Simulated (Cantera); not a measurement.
A Cantera script and what it prints.

```python
import numpy as np
import cantera as ct

gas_names = """
    C CF CF2 CF3 CF4 CH CHF3 CH2 CH2F2 CH3 CH3F CH4 C2 C2F2 C2F4 C2H C2HF C2H2,acetylene C2H2,vinylidene
    C2H3,vinyl C2H4 C2H5 C2H6 C3 C3H3,propargyl C3H4,allene C3H4,propyne C3H4,cyclo- C3H5,allyl
    C3H6,propylene C3H6,cyclo- C3H7,n-propyl C3H7,i-propyl C3H8 C4 C4H2 C4H4,1,3-cyclo- C4H6,butadiene
    C4H6,2-butyne C4H6,cyclo- C4H8,1-butene C4H8,cis2-buten C4H8,tr2-butene C4H8,isobutene C4H8,cyclo-
    C4H9,n-butyl C4H9,i-butyl C4H9,s-butyl C4H9,t-butyl C4H10,isobutane C4H10,n-butane C5 C5H6,1,3cyclo-
    C5H8,cyclo- C5H10,1-pentene C5H10,cyclo- C5H11,pentyl C5H11,t-pentyl C5H12,n-pentane C5H12,i-pentane
    CH3C(CH3)2CH3 C6H2 C6H5,phenyl C6H6 C6H10,cyclo- C6H12,1-hexene C6H12,cyclo- C6H13,n-hexyl
    C7H7,benzyl C7H8 C7H14,1-heptene C7H15,n-heptyl C7H16,n-heptane C8H8,styrene C8H10,ethylbenz
    C8H16,1-octene C8H17,n-octyl C8H18,isooctane C8H18,n-octane C9H19,n-nonyl C10H8,naphthale
    C10H21,n-decyl C12H9,o-bipheny C12H10,bipheny F F2 H HF H2 H2F2 H3F3 H4F4 H5F5 H6F6 H7F7
""".split()
cond_names = """
    C(gr) C6H6(L) C7H8(L) C8H18(L),n-octa
""".split()


def load(file, names, dense=False):
    # The tables refer to 1 bar. Condensed volumes are neglected.
    table = {s.name: s for s in ct.Species.list_from_file(file)}
    out = []
    for n in names:
        d = dict(table[n].input_data)
        d["thermo"] = dict(d["thermo"], **{"reference-pressure": 1e5})
        if dense:
            d["equation-of-state"] = {"model": "constant-volume", "density": "1e6 g/cm^3"}
        out.append(ct.Species.from_dict(d))
    return out


gas = ct.Solution(thermo="ideal-gas", species=load("nasa_gas.yaml", gas_names))
cond = {s.name: ct.Solution(thermo="fixed-stoichiometry", species=[s], name=s.name)
        for s in load("nasa_condensed.yaml", cond_names, dense=True)}
atoms = {
    'CHF3': {'C': 1, 'H': 1, 'F': 3},
}
top_T = {'C(gr)': 4500}  # K; cautious upper limits of use, not melting points


def equilibrate(T, P, feed):
    n = {}
    for name, mol in feed.items():
        for a, k in atoms[name].items():
            n[a] = n.get(a, 0.0) + k * mol
    gas.TPX = T, P, n
    mass = sum(n.values()) * gas.mean_molecular_weight
    gas.equilibrate("TP")
    valid = [c for c in cond.values() if c.min_temp <= T <= top_T.get(c.name, c.max_temp)]
    mix = ct.Mixture([(gas, mass / gas.mean_molecular_weight)] + [(c, 0.0) for c in valid])
    mix.T, mix.P = T, P
    mix.equilibrate("TP", solver="vcs", rtol=1e-11, max_steps=5000)
    return mix


results = []
feed = {'CHF3': 1}  # mol
P = 91  # Pa
for T in [2250, 2300, 2350, 2400, 2450, 2500, 2550, 2600, 2650, 2700, 2750, 2800, 2850]:
    mix = equilibrate(T, P, feed)
    results.append((T, P, feed, dict(zip(mix.species_names, mix.species_moles))))
    x = sorted(zip(gas.X, gas.species_names), reverse=True)
    print(f"T = {T:g} K  P = {P:g} Pa  gas = {mix.phase_moles(0):.4g} mol")
    print("   x: " + "  ".join(f"{s} {v:.3e}" for v, s in x if v > 1e-06))
    print("   condensed (mol): " + ("  ".join(f"{mix.phase(i).name} {mix.phase_moles(i):.4g}"
          for i in range(1, mix.n_phases) if mix.phase_moles(i) > 1e-12) or "none"))
```

It prints:

```
T = 2250 K  P = 91 Pa  gas = 2.581 mol
   x: F 4.534e-01  HF 3.873e-01  CF2 1.476e-01  CF 6.261e-03  CF4 4.077e-03  CF3 1.207e-03  H 5.251e-05  C3 7.141e-06  C2F2 4.884e-06  C 4.003e-06
   condensed (mol): C(gr) 0.5891
T = 2300 K  P = 91 Pa  gas = 2.673 mol
   x: F 4.983e-01  HF 3.741e-01  CF2 1.171e-01  CF 8.305e-03  CF4 1.361e-03  CF3 6.874e-04  H 9.168e-05  C3 1.838e-05  C 9.193e-06  C2F2 4.954e-06  C2 1.632e-06
   condensed (mol): C(gr) 0.6591
T = 2350 K  P = 91 Pa  gas = 2.747 mol
   x: F 5.344e-01  HF 3.638e-01  CF2 9.006e-02  CF 1.066e-02  CF4 4.387e-04  CF3 3.770e-04  H 1.605e-04  C3 4.538e-05  C 2.037e-05  C2F2 4.818e-06  C2 4.067e-06
   condensed (mol): C(gr) 0.7205
T = 2400 K  P = 91 Pa  gas = 2.809 mol
   x: F 5.624e-01  HF 3.558e-01  CF2 6.777e-02  CF 1.332e-02  H 2.803e-04  CF3 2.020e-04  CF4 1.390e-04  C3 1.078e-04  C 4.366e-05  C2 9.747e-06  C2F2 4.542e-06
   condensed (mol): C(gr) 0.7702
T = 2450 K  P = 91 Pa  gas = 2.858 mol
   x: F 5.830e-01  HF 3.494e-01  CF2 5.026e-02  CF 1.627e-02  H 4.864e-04  C3 2.468e-04  CF3 1.068e-04  C 9.069e-05  CF4 4.385e-05  C2 2.253e-05  C2F2 4.182e-06
   condensed (mol): C(gr) 0.8069
T = 2500 K  P = 91 Pa  gas = 2.897 mol
   x: F 5.975e-01  HF 3.443e-01  CF2 3.695e-02  CF 1.951e-02  H 8.364e-04  C3 5.462e-04  C 1.829e-04  CF3 5.617e-05  C2 5.033e-05  CF4 1.391e-05  C2F2 3.784e-06  C5 1.626e-06  H2 1.007e-06
   condensed (mol): C(gr) 0.8306
T = 2550 K  P = 91 Pa  gas = 2.93 mol
   x: F 6.069e-01  HF 3.399e-01  CF2 2.704e-02  CF 2.304e-02  H 1.422e-03  C3 1.171e-03  C 3.588e-04  C2 1.089e-04  CF3 2.957e-05  CF4 4.469e-06  C5 4.313e-06  C2F2 3.382e-06  H2 1.890e-06  C2H 1.506e-06
   condensed (mol): C(gr) 0.8411
T = 2600 K  P = 91 Pa  gas = 2.958 mol
   x: F 6.120e-01  HF 3.356e-01  CF 2.684e-02  CF2 1.976e-02  C3 2.434e-03  H 2.383e-03  C 6.856e-04  C2 2.285e-04  CF3 1.564e-05  C5 1.101e-05  H2 3.508e-06  C2H 3.402e-06  C2F2 2.995e-06  C4 2.225e-06  CF4 1.461e-06  C2HF 1.234e-06
   condensed (mol): C(gr) 0.8369
T = 2650 K  P = 91 Pa  gas = 2.989 mol
   x: F 6.134e-01  HF 3.307e-01  CF 3.090e-02  CF2 1.443e-02  C3 4.917e-03  H 3.931e-03  C 1.278e-03  C2 4.662e-04  C5 2.710e-05  CF3 8.322e-06  C2H 7.472e-06  H2 6.402e-06  C4 5.402e-06  C2F2 2.632e-06  C2HF 1.718e-06
   condensed (mol): C(gr) 0.8133
T = 2700 K  P = 91 Pa  gas = 3.027 mol
   x: F 6.109e-01  HF 3.240e-01  CF 3.516e-02  CF2 1.053e-02  C3 9.670e-03  H 6.368e-03  C 2.328e-03  C2 9.259e-04  C5 6.448e-05  C2H 1.594e-05  C4 1.268e-05  H2 1.143e-05  CF3 4.450e-06  C2HF 2.349e-06  C2F2 2.295e-06
   condensed (mol): C(gr) 0.76
T = 2750 K  P = 91 Pa  gas = 3.084 mol
   x: F 6.039e-01  HF 3.141e-01  CF 3.949e-02  C3 1.854e-02  H 1.010e-02  CF2 7.654e-03  C 4.149e-03  C2 1.793e-03  C5 1.485e-04  C2H 3.296e-05  C4 2.886e-05  H2 1.985e-05  C2HF 3.139e-06  CF3 2.378e-06  C2F2 1.980e-06
   condensed (mol): C(gr) 0.6563
T = 2800 K  P = 91 Pa  gas = 3.178 mol
   x: F 5.905e-01  HF 2.989e-01  CF 4.366e-02  C3 3.470e-02  H 1.564e-02  C 7.241e-03  CF2 5.496e-03  C2 3.388e-03  C5 3.318e-04  C2H 6.583e-05  C4 6.373e-05  H2 3.323e-05  C2HF 4.070e-06  C2F2 1.678e-06  CF3 1.255e-06  C2H2,acetylene 1.109e-06
   condensed (mol): C(gr) 0.4619
T = 2850 K  P = 91 Pa  gas = 3.344 mol
   x: F 5.670e-01  HF 2.753e-01  C3 6.348e-02  CF 4.719e-02  H 2.348e-02  C 1.239e-02  C2 6.260e-03  CF2 3.843e-03  C5 7.201e-04  C4 1.368e-04  C2H 1.264e-04  H2 5.301e-05  C2HF 5.051e-06  C2H2,acetylene 2.084e-06  CH 1.586e-06  C2F2 1.377e-06
   condensed (mol): C(gr) 0.09453
```

Method: chemical equilibrium by Gibbs-energy minimisation in Cantera with the NASA 1993 tables (ideal gas, pure condensed phases). Gases not in the tables: C2F6 and larger saturated fluorocarbons.
